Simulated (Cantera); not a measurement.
An isothermal, constant-pressure homogeneous reactor starts with 21.2 % CH₄, 38.2 % CO₂, 40.3 % H₂, 0.318 % N₂, at 2050 K and 43000 Pa.

Cantera simulation using GRI-Mech 3.0 (53 species, 325 reactions); the numbers are that mechanism's predictions, not measurements.

x: mole fraction; the columns are a selection and need not sum to one.

```tsv
t (s)	x CH₄	x CO₂	x H₂	x H₂O	x C₂H₆
8.00e-6	0.210	0.381	0.403	0.000237	?
2.58e-5	0.204	0.378	0.403	0.00219	?
8.30e-5	0.172	0.354	0.411	0.0173	?
0.000267	0.0984	0.269	0.426	0.0719	?
0.000862	0.0328	0.130	0.382	0.178	?
0.00278	0.00963	0.0438	0.356	0.225	?
0.00894	0.00640	0.0314	0.404	0.175	?
0.0288	0.00302	0.0218	0.455	0.123	?
0.0928	0.000275	0.0179	0.477	0.102	?
0.299	2.78e-9	0.0177	0.478	0.101	<1e-12
0.963	2.43e-9	0.0177	0.478	0.101	<1e-12
3.10	2.43e-9	0.0177	0.478	0.101	<1e-12
10.0	2.43e-9	0.0177	0.478	0.101	<1e-12
```

### Question
Fill in the missing entries.

### Answer

- 8.00e-6, x C₂H₆: 6.87e-6
- 2.58e-5, x C₂H₆: 9.80e-5
- 8.30e-5, x C₂H₆: 0.000311
- 0.000267, x C₂H₆: 0.000131
- 0.000862, x C₂H₆: 2.15e-5
- 0.00278, x C₂H₆: 2.85e-6
- 0.00894, x C₂H₆: 1.12e-6
- 0.0288, x C₂H₆: 2.19e-7
- 0.0928, x C₂H₆: 1.75e-9
